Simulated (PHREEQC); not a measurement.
Dissolve 0.0015 mol/kgw NaHCO3, 0.00049 mol/kgw Na2HPO4 and 0.0016 mol/kgw NaCl at 25 °C. Closed to the air; pH follows from the charge balance.

Equilibrium calculation in PHREEQC: ion-association model, phreeqc.dat.

The pH is 8.48. The ionic strength is 0.00457 mol/kgw and the specific conductance comes out as 419 µS/cm. The total alkalinity is 1.99 meq/kg.

```tsv
species	molality	activity	log γ
Na+	0.00407	0.00379	-0.031
Cl-	0.00160	0.00149	-0.032
HCO3-	0.00146	0.00136	-0.031
HPO4-2	0.000467	0.000351	-0.124
CO3-2	2.55e-5	1.92e-5	-0.123
H2PO4-	2.02e-5	1.88e-5	-0.031
CO2	1.01e-5	1.02e-5	0.000
OH-	3.28e-6	3.05e-6	-0.032
NaHCO3	2.90e-6	2.90e-6	0.000
NaHPO4-	2.78e-6	2.59e-6	-0.031
NaCO3-	1.46e-6	1.35e-6	-0.032
PO4-3	9.17e-8	4.76e-8	-0.285
H+	3.55e-9	3.32e-9	-0.029
```

This is a speciation only: nothing precipitates in the calculation.
